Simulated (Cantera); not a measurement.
Cantera run:

```python
import numpy as np
import cantera as ct

gas_names = [...]  # 139 gases of nasa_gas.yaml made of C, H, N, O, Ti
cond_names = """
    C(gr) C6H6(L) C7H8(L) C8H18(L),n-octa H2O(s) H2O(L) Ti(a) Ti(b) Ti(L) TiC(s) TiC(L) TiN(s) TiN(L)
    TiO(a) TiO(b) TiO(L) TiO2(ru) TiO2(L) Ti2O3(a) Ti2O3(b) Ti2O3(L) Ti3O5(a) Ti3O5(b) Ti3O5(L) Ti4O7(s)
    Ti4O7(L)
""".split()


# ... load() reads the species with a 1 bar reference pressure and builds the phases ...
atoms = {
    'Ti(NMe2)4': {'Ti': 1, 'C': 8, 'H': 24, 'N': 4},
    'H2O': {'H': 2, 'O': 1},
    'H2': {'H': 2},
}
top_T = {'C(gr)': 4500}  # K; cautious upper limits of use, not melting points


# ... equilibrate(T, P, feed) seeds the gas with the atoms and calls Mixture.equilibrate('TP', solver="vcs", rtol=1e-11, max_steps=5000) ...
results = []
T = 1200  # K
P = 610  # Pa
for m in [1.2, 5.8, 10, 15, 20, 24, 29]:
    feed = {'Ti(NMe2)4': 1, 'H2O': m, 'H2': 62}  # mol
    mix = equilibrate(T, P, feed)
    results.append((T, P, feed, dict(zip(mix.species_names, mix.species_moles))))

top = {s: max(r[3][s] / sum(r[3][g] for g in gas_names) for r in results) for s in gas_names}
cols = sorted((s for s in top if top[s] > 1e-06), key=lambda s: -top[s])[:8]
seen = [c for c in cond_names if any(r[3].get(c, 0) > 1e-12 for r in results)]
print("log10 of partial pressures in bar; condensed amounts in mol")
print(f"{'n(H2O)':>10s}" + "".join(f"{s[:9]:>10s}" for s in cols + seen))
for T, P, feed, n in results:
    ng = sum(n[g] for g in gas_names)
    print(f"{feed['H2O']:10.4g}" + "".join(f"{np.log10(max(n[s] / ng * P / 1e5, 1e-99)):10.3f}" for s in cols)
          + "".join(f"{n.get(c, 0):10.4g}" for c in seen))
```

It prints:

```
log10 of partial pressures in bar; condensed amounts in mol
    n(H2O)        H2       H2O        CO        N2       CO2       CH4       HCN         H     C(gr)    TiN(s)  TiO2(ru)  Ti4O7(s)
       1.2    -2.230    -7.843    -4.027    -3.930    -9.778    -6.261    -7.208    -7.820     6.792         1         0         0
       5.8    -2.253    -7.230    -3.391    -3.979    -8.506    -6.307    -7.243    -7.831     2.193         1         0         0
        10    -2.264    -5.238    -3.285    -3.887    -6.396    -8.227    -9.100    -7.837         0         0    0.6189   0.09527
        15    -2.284    -3.539    -3.324    -3.909    -4.717   -10.026   -10.880    -7.847         0         0         1         0
        20    -2.304    -3.259    -3.362    -3.931    -4.454   -10.404   -11.239    -7.857         0         0         1         0
        24    -2.320    -3.128    -3.392    -3.947    -4.338   -10.610   -11.430    -7.865         0         0         1         0
        29    -2.338    -3.014    -3.427    -3.967    -4.240   -10.814   -11.617    -7.874         0         0         1         0
```

Cantera equilibrium calculation (NASA polynomials, part measured and part estimated; ideal gas, pure solids and liquids). The feed counts by its element totals alone. Mutual solubility and eutectic melting of coexisting phases are not modelled. TiN: taken at fixed stoichiometry. Condensed phases not in the tables: Magnéli phases beyond Ti4O7.
